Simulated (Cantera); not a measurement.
A freely propagating, adiabatic, planar premixed flame of C2H4 : O2 : N2 = 1 : 2.14 : 8.06 (molar parts), unburnt at 700 K and 2100 Torr; mixture-averaged transport, grid criteria slope 0.08 and curve 0.16, no radiation.

Cantera simulation using GRI-Mech 3.0 (53 species, 325 reactions); the numbers are that mechanism's predictions, not measurements. GRI-Mech 3.0 was tuned for natural gas; its chemistry of ethylene as a main component is partial and can be far from experiment. Burning velocities carry a grid error of a few per cent, more on coarse grids.

x: mole fraction of selected species; z is measured from the peak of heat release.

| z (mm) | T (K) | u (m/s) | x C2H4 | x O2 | x NO2 | x HCN | x H | x H2O2 |
|---|---|---|---|---|---|---|---|---|
| -0.252 | 700 | 3.06 | 0.0892 | 0.191 | <1e-8 | <1e-8 | <1e-8 | 2.59e-8 |
| -0.168 | 700 | 3.06 | 0.0891 | 0.191 | <1e-8 | <1e-8 | <1e-8 | 3.89e-7 |
| -0.126 | 702 | 3.08 | 0.0889 | 0.190 | <1e-8 | <1e-8 | <1e-8 | 2.39e-6 |
| -0.0839 | 714 | 3.15 | 0.0881 | 0.188 | ? | 1.56e-8 | 9.11e-8 | 1.79e-5 |
| -0.0420 | 914 | 4.10 | 0.0782 | 0.168 | ? | 4.97e-7 | 5.97e-5 | 0.000177 |
| -0.0210 | 1300 | 5.98 | 0.0539 | 0.130 | ? | 2.59e-6 | 0.000839 | 0.000203 |
| 0 | 1730 | 8.17 | 0.0218 | 0.0817 | ? | 9.52e-6 | 0.00322 | 1.66e-5 |
| 0.0210 | 2039 | 9.79 | 0.00427 | 0.0450 | 1.02e-8 | 2.42e-5 | 0.00671 | 1.99e-6 |
| 0.0420 | 2210 | 10.7 | 0.000407 | 0.0233 | <1e-8 | 3.66e-5 | 0.0101 | 6.19e-7 |
| 0.0839 | 2309 | 11.1 | 1.04e-6 | 0.00748 | <1e-8 | 2.64e-5 | 0.0140 | 1.98e-7 |
| 0.168 | 2347 | 11.2 | <1e-8 | 0.00303 | <1e-8 | 5.59e-6 | 0.0147 | 1.39e-7 |
| 0.336 | 2386 | 11.4 | <1e-8 | 0.00208 | <1e-8 | 4.87e-7 | 0.0127 | 1.12e-7 |
| 0.671 | 2431 | 11.6 | <1e-8 | 0.00137 | <1e-8 | 1.48e-8 | 0.00979 | 8.55e-8 |

Problem. Fill in the missing entries.

Solution. 
- -0.0839, x NO2: 1.36e-8
- -0.0420, x NO2: 1.28e-7
- -0.0210, x NO2: 9.59e-8
- 0, x NO2: 3.56e-8
